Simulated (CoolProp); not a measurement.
A single-stage vapour-compression cycle with the fluid: evaporating at 293.15 K (dew point), condensing at 329.15 K (bubble point), superheat 2 K, subcooling 5 K, compressor efficiency 0.9, no pressure losses. The same conditions are run with several fluids, on thermodynamics alone (safety and materials aside).

The numbers come from the reference Helmholtz-energy equation of state of each fluid (R1132(E): Akasaka 2024; CH2F2 (R32): Tillner-Roth 1997; isopentane: Lemmon 2006; n-pentane: Thol 2019; R124: de Vries 1995; propylene: Lemmon 2013) in CoolProp.

Q: Rank R1132(E), CH2F2 (R32), isopentane, n-pentane, R124, propylene by cooling COP, highest first.

A: n-pentane (6.57), isopentane (6.52), R124 (6.25), propylene (5.87), CH2F2 (R32) (5.69), R1132(E) (5.53)

| fluid | pressure ratio | discharge temperature (K) | refrigerating effect (kJ/kg) | volumetric capacity (kJ/m³) |
|---|---|---|---|---|
| R1132(E) | 2.37 | 346.5 | 163 | 7810 |
| CH2F2 (R32) | 2.44 | 358.3 | 221 | 8870 |
| isopentane | 3.19 | 329.2 | 280 | 655 |
| n-pentane | 3.38 | 329.1 | 300 | 514 |
| R124 | 2.76 | 330.3 | 115 | 2310 |
| propylene | 2.29 | 340.3 | 262 | 5530 |

The compression ends wet for: isopentane; n-pentane.
